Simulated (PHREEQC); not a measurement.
PHREEQC input (ion-association model, phreeqc.dat):

```
SOLUTION 1
  temp 25
  units mol/kgw
  pH 7 charge
  Cl 0.54
  Ba 0.27
  S(6) 0.00022
END
```

Output:

```
Initial solution 1.

-----------------------------Solution composition------------------------------

	Elements           Molality       Moles

	Ba                2.700e-01   2.700e-01
	Cl                5.400e-01   5.400e-01
	S(6)              2.200e-04   2.200e-04

----------------------------Description of solution----------------------------

                                       pH  =   3.482      Charge balance
                                       pe  =   4.000
    Specific Conductance (µS/cm,  25°C)  = 42074
                        Density (g/cm³)  =   1.04555
                               Volume (L)  =   1.01023
                        Activity of water  =   0.986
                 Ionic strength (mol/kgw)  =   8.100e-01
                       Mass of water (kg)  =   1.000e+00
                 Total alkalinity (eq/kg)  =  -4.400e-04
                       Temperature (°C)  =  25.00
                  Electrical balance (eq)  =  -9.324e-13
 Percent error, 100*(Cat-|An|)/(Cat+|An|)  =  -0.00
                               Iterations  =   7
                                  Total H  = 1.110129e+02
                                  Total O  = 5.550710e+01

----------------------------Distribution of species----------------------------

                                               Log       Log       Log    mole V
   Species          Molality    Activity  Molality  Activity     Gamma  cm³/mol

   H+              4.397e-04   3.294e-04    -3.357    -3.482    -0.125      0.00
   OH-             5.094e-11   3.030e-11   -10.293   -10.519    -0.226     -2.41
   H2O             5.551e+01   9.862e-01     1.744    -0.006     0.000     18.07
Ba            2.700e-01
   Ba+2            2.698e-01   5.173e-02    -0.569    -1.286    -0.717    -10.82
   BaSO4           1.722e-04   2.075e-04    -3.764    -3.683     0.081     (0)
   BaOH+           8.040e-12   5.248e-12   -11.095   -11.280    -0.185     (0)
Cl            5.400e-01
   Cl-             5.400e-01   3.348e-01    -0.268    -0.475    -0.208     18.86
H(0)          1.275e-18
   H2              6.375e-19   7.682e-19   -18.196   -18.115     0.081     28.61
O(0)          0.000e+00
   O2              0.000e+00   0.000e+00   -56.244   -56.163     0.081     30.40
S(6)          2.200e-04
   BaSO4           1.722e-04   2.075e-04    -3.764    -3.683     0.081     (0)
   SO4-2           4.748e-05   8.002e-06    -4.323    -5.097    -0.773     17.79
   HSO4-           3.360e-07   2.563e-07    -6.474    -6.591    -0.118     41.03

------------------------------Saturation indices-------------------------------

  Phase               SI** log IAP   log K(298 K,   1 atm)

  Barite            3.46     -6.38   -9.84  BaSO4
  H2(g)           -15.01    -18.11   -3.10  H2
  H2O(g)           -1.51     -0.01    1.50  H2O
  O2(g)           -53.27    -56.16   -2.89  O2

**For a gas, SI = log10(fugacity). Fugacity = pressure * phi / 1 atm.
  For ideal gases, phi = 1.
```

This is a speciation only: nothing precipitates in the calculation. Saturation is exceeded, for instance for Barite; the values hold only as long as no solid forms. The ionic strength is past about 0.7 mol/kgw, beyond the range of this activity model, so the values are rough. Rows of some solids may be left out of the saturation table. The pe isn't typed and stays at its default of 4, so the indices of metals, sulfur and redox gases mean little.
